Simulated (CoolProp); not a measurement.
The fluid at 290.52 K and 0.815 MPa flows at 0.11 m/s in a round tube of 50 mm bore and 45 µm roughness, fully developed (64/Re and Nu = 3.66 if laminar; Colebrook and Gnielinski if turbulent). The same conditions are run with several fluids, on thermodynamics alone (safety and materials aside).

Model: reference Helmholtz-energy equation of state of each fluid (R227EA: Lemmon 2016; R1234yf: Lemmon 2022; benzene: Thol 2012; R1234ze(E): Thol 2016; R141b: Lemmon 2006), in CoolProp.

Problem. Rank R227EA, R1234yf, benzene, R1234ze(E), R141b by Reynolds number, highest first.

Solution. R1234yf (38400), R1234ze(E) (31500), R227EA (29200), R141b (15300), benzene (7170)

| fluid | Darcy friction factor | pressure drop (Pa/m) | heat-transfer coefficient (W/(m² K)) | mass flow (kg/h) |
|---|---|---|---|---|
| R227EA | 0.0259 | 4.45 | 236 | 1110 |
| R1234yf | 0.0247 | 3.35 | 271 | 871 |
| benzene | 0.0350 | 3.73 | 177 | 686 |
| R1234ze(E) | 0.0255 | 3.67 | 276 | 925 |
| R141b | 0.0293 | 4.43 | 205 | 972 |

Transport values come from each fluid's own correlations; those of R227EA, R1234yf, R1234ze(E), R141b are estimates that may be off by 10 % or more.
